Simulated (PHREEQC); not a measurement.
PHREEQC input (ion-association model, wateq4f.dat):

```
SOLUTION 1
  temp 25
  units mmol/kgw
  pH 7 charge
  F 13.7
  N(-3) 2.1
END
```

Output (species under 1e-10 mol/kgw left out):

```
Initial solution 1.

-----------------------------Solution composition------------------------------

	Elements           Molality       Moles

	F                 1.370e-02   1.370e-02
	N(-3)             2.100e-03   2.100e-03

----------------------------Description of solution----------------------------

                                       pH  =   2.763      Charge balance
                                       pe  =   4.000
                        Activity of water  =   1.000
                 Ionic strength (mol/kgw)  =   3.938e-03
                       Mass of water (kg)  =   1.000e+00
                 Total alkalinity (eq/kg)  =  -1.160e-02
                       Temperature (°C)  =  25.00
                  Electrical balance (eq)  =   3.710e-13
 Percent error, 100*(Cat-|An|)/(Cat+|An|)  =   0.00
                               Iterations  =   7
                                  Total H  = 1.110324e+02
                                  Total O  = 5.550622e+01

----------------------------Distribution of species----------------------------

                                               Log       Log       Log    mole V
   Species          Molality    Activity  Molality  Activity     Gamma  cm³/mol

   H+              1.838e-03   1.727e-03    -2.736    -2.763    -0.027      0.00
   H2O             5.551e+01   9.997e-01     1.744    -0.000     0.000     18.07
F             1.370e-02
   HF              9.188e-03   9.196e-03    -2.037    -2.036     0.000     (0)
   F-              3.803e-03   3.551e-03    -2.420    -2.450    -0.030     (0)
   H2F2            2.202e-04   2.204e-04    -3.657    -3.657     0.000     (0)
   HF2-            1.342e-04   1.253e-04    -3.872    -3.902    -0.030     (0)
N(-3)         2.100e-03
   NH4+            2.100e-03   1.962e-03    -2.678    -2.707    -0.030     (0)
   NH3             6.475e-10   6.475e-10    -9.189    -9.189     0.000     (0)

------------------------------Saturation indices-------------------------------

  Phase               SI** log IAP   log K(298 K,   1 atm)

  H2(g)           -13.53    -16.68   -3.15  H2
  H2O(g)           -1.51     -0.00    1.51  H2O
  NH3(g)          -10.96     -9.19    1.77  NH3
  O2(g)           -56.14    -59.03   -2.89  O2

**For a gas, SI = log10(fugacity). Fugacity = pressure * phi / 1 atm.
  For ideal gases, phi = 1.
```

Precipitation was switched off in this run. Rows of some solids may be left out of the saturation table. The pe isn't typed and stays at its default of 4, so the indices of metals, sulfur and redox gases mean little.
